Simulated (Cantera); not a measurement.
Charge: 1 mol acetone, 65 mol H₂, 1.6 mol N₂, held at 727 °C and 4100 Pa.

Equilibrium computed with Cantera from the NASA thermochemical tables; the gas is ideal and each condensed phase is pure. Candidate condensed phases: C, C₆H₆, C₇H₈, C₈H₁₈, H₂O; 136 gas species. The feed counts by its element totals alone. Equilibrium is a limit: real reactors are often held back by kinetics, nucleation or transport.

Base state: H₂ 0.959, N₂ 0.0227, CO 0.0140, CH₄ 0.00360, H₂O 0.000218 (mole fractions); condensed: C(graphite).

Task: What changes in the equilibrium state with this change: acetone replaced by C₂H₂?

Result: 
| species | before | after |
|---|---|---|
| H₂ | 0.959 | 0.973 |
| N₂ | 0.0227 | 0.0238 |
| CH₄ | 0.00360 | 0.00370 |
| CO | 0.0140 | 0 |
| H₂O | 0.000218 | 0 |
| C(graphite), mol | 1.76 | 1.75 |

Task: What changes in the equilibrium state with this change: acetone replaced by n-butane?

Result: 
```tsv
species	before	after
H₂	0.959	0.974
N₂	0.0227	0.0224
CH₄	0.00360	0.00371
CO	0.0140	0
H₂O	0.000218	0
C(graphite), mol	1.76	3.74
```
